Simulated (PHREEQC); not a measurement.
Part of a PHREEQC output (ion-association model, wateq4f.dat) (species under 1e-09 mol/kgw left out):

```
Initial solution 1.

-----------------------------Solution composition------------------------------

	Elements           Molality       Moles

	F                 1.031e-01   1.031e-01
	Na                1.000e-01   1.000e-01

----------------------------Description of solution----------------------------

                                       pH  =   4.940      Charge balance
                                       pe  =   4.000
                        Activity of water  =   0.997
                 Ionic strength (mol/kgw)  =   9.696e-02
                       Mass of water (kg)  =   1.000e+00
                 Total alkalinity (eq/kg)  =  -3.100e-03
                       Temperature (°C)  =  55.00
                  Electrical balance (eq)  =  -5.502e-13
 Percent error, 100*(Cat-|An|)/(Cat+|An|)  =  -0.00
                               Iterations  =   5
                                  Total H  = 1.110155e+02
                                  Total O  = 5.550622e+01

----------------------------Distribution of species----------------------------

                                               Log       Log       Log    mole V
   Species          Molality    Activity  Molality  Activity     Gamma  cm³/mol

   H+              1.402e-05   1.148e-05    -4.853    -4.940    -0.087      0.00
   OH-             8.153e-09   6.137e-09    -8.089    -8.212    -0.123     (0)
   H2O             5.551e+01   9.966e-01     1.744    -0.001     0.000     18.28
F             1.031e-01
   F-              9.604e-02   7.229e-02    -1.018    -1.141    -0.123     (0)
   NaF             3.051e-03   3.120e-03    -2.516    -2.506     0.010     (0)
   HF              2.153e-03   2.201e-03    -2.667    -2.657     0.010     (0)
   HF2-            9.252e-04   6.965e-04    -3.034    -3.157    -0.123     (0)
   H2F2            3.946e-06   4.035e-06    -5.404    -5.394     0.010     (0)
Na            1.000e-01
   Na+             9.695e-02   7.499e-02    -1.013    -1.125    -0.112     (0)
   NaF             3.051e-03   3.120e-03    -2.516    -2.506     0.010     (0)

------------------------------Saturation indices-------------------------------

  Phase               SI** log IAP   log K(328 K,   1 atm)

  H2(g)           -17.88    -21.15   -3.27  H2
  H2O(g)           -0.81     -0.00    0.80  H2O
  O2(g)           -38.24    -41.29   -3.05  O2

**For a gas, SI = log10(fugacity). Fugacity = pressure * phi / 1 atm.
  For ideal gases, phi = 1.
```

What share of the Na does its main species hold, and what mean charge does dissolved Na carry?

Na+ holds 97 % of the Na; over all its species the charge per Na is 0.97.

This is a speciation only: nothing precipitates in the calculation. Species that the database lacks are ignored. Away from 25 °C the constants follow the database's enthalpies or fits; those with neither stay at their 25 °C values. Rows of some solids may be left out of the saturation table. The pe isn't typed and stays at its default of 4, so the indices of metals, sulfur and redox gases mean little. Solids whose constants lack an enthalpy keep their 25 °C log K in the table.
